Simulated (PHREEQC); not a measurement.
0.023 g of hydrous ferric oxide (600 m²/g; 0.2 weak and 0.005 strong sites per Fe, Dzombak-Morel constants, diffuse double layer) in 1 kg of water with 0.001 mol/kgw of an inert sodium salt and 2e-06 mol/kgw NaAsO2, at 25 °C; the pH is set by adding NaOH or the inert anion's acid. The system is closed to oxygen. CO2 from the air is kept out. Precipitation was switched off in this run.

Base run: PHREEQC, ion-association model, wateq4f.dat. Each further column changes one thing. The table gives As sorbed (%).

| pH | base | background salt from 0.001 to 0.0001 mol/kgw | oxide from 0.023 to 0.11 g/kgw |
|---|---|---|---|
| 4 | 88.9 | 90.2 | 97.5 |
| 4.5 | 90.0 | 90.6 | 97.8 |
| 5 | 90.4 | 90.7 | 97.9 |
| 5.5 | 90.6 | 90.8 | 97.9 |
| 6 | 90.7 | 90.8 | 98.0 |
| 6.5 | 90.7 | 90.8 | 98.0 |
| 7 | 90.7 | 90.7 | 98.0 |
| 7.5 | 90.6 | 90.6 | 97.9 |
| 8 | 90.2 | 90.2 | 97.8 |
| 8.5 | 88.9 | 88.9 | 97.5 |
| 9 | 85.0 | 85.2 | 96.5 |
| 9.5 | 74.9 | 75.2 | 93.6 |
| 10 | 54.4 | 54.9 | 85.2 |
